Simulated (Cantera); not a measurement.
Source: NASA polynomial tables (part measured, part estimated), evaluated in Cantera. Values are per mole of reaction as written; species without (g) are pure solids or liquids, kept so even where they would boil at 1 bar. VO: taken at fixed stoichiometry.

Q: Between 300 and 2873 K, where is each reaction favourable under standard conditions?
- 3 N2(g) + V2O5 → 3 N2O(g) + 2 VO

A: 
- 3 N2(g) + V2O5 → 3 N2O(g) + 2 VO: ΔG° is 922 kJ at 300 K and 930 kJ at 2873 K; it stays positive (K < 1). ΔH° is 1003 kJ and ΔS° 25 J/K at 2873 K.
